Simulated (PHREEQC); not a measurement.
0.72 mol of Pyrite (FeS2) reacts with 1 kg of water holding 0.8 mmol/kgw NaOH at 25 °C by the database's rate law, with log area 1.9 (m² per mol), exponents 0.67, 0.5 (O2) and -0.11 (H+). Oxygen is held at 0.21 atm. No CO2 enters from the air. Solids allowed: Fe(OH)3(a). Others were left out.

Computed with PHREEQC (ion-association model, phreeqc.dat).

| time (s) | pH | dissolved Fe (mol/kgw) | dissolved S (mol/kgw) |
|---|---|---|---|
| 2000 | 9.98 | 2.14e-7 | 0.000350 |
| 3170 | 4.32 | 9.80e-6 | 0.000432 |
| 5020 | 3.88 | 3.39e-5 | 0.000494 |
| 7960 | 3.64 | [?] | 0.000585 |
| 12600 | 3.47 | 0.000153 | 0.000722 |
| 20000 | 3.34 | 0.000282 | 0.000932 |
| 31700 | 3.24 | 0.000491 | 0.00125 |
| 50200 | 3.16 | 0.000824 | 0.00175 |
| 79600 | 3.04 | 0.00126 | 0.00253 |
| 126000 | 2.88 | 0.00185 | 0.00370 |
| 200000 | 2.72 | [?] | 0.00549 |
| 317000 | 2.56 | 0.00410 | 0.00820 |
| 502000 | 2.41 | 0.00616 | 0.0123 |
| 796000 | [?] | [?] | 0.0186 |
| 1260000 | 2.11 | 0.0140 | 0.0280 |
| 2000000 | 1.97 | 0.0212 | 0.0425 |

Q: What belongs in the gaps?

A: 
- 7960, dissolved Fe (mol/kgw): 7.74e-5
- 200000, dissolved Fe (mol/kgw): 0.00274
- 796000, pH: 2.26
- 796000, dissolved Fe (mol/kgw): 0.00929

Complexes and solids missing from the database can't appear.
